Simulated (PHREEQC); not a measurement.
## Nickel, zinc or cadmium bath: an equilibrium model

Make-up at 93 °C: 0.0064 mol/kgw ZnSO4, 0.002 mol/kgw KCl and 0.027 mol/kgw FeSO4. Closed to the air; pH follows from the charge balance.

Computed with PHREEQC (ion-association model, wateq4f.dat).

Each row changes one thing in this solution. No solid was allowed to form.

```csv
case,pH,ionic strength (mol/kgw),SO4-2 (mol/kgw),Cl- (mol/kgw),K+ (mol/kgw),KSO4- (mol/kgw)
as made,5.18,0.0655,0.0156,0.00191,0.00181,0.000191
ZnSO4 left out,5.29,0.0539,0.0129,0.00198,0.00183,0.000171
FeSO4 replaced by NiSO4 at the same molality,5.29,0.0777,0.0186,0.00190,0.00179,0.000211
0.0082 mol/kgw CsI added,5.18,0.0758,0.0161,0.00191,0.00181,0.000188
diluted 100-fold with water,5.58,0.00123,0.000304,2.00e-5,1.99e-5,9.32e-8
```

Species that the database lacks are ignored. Away from 25 °C the constants follow the database's enthalpies or fits; those with neither stay at their 25 °C values.
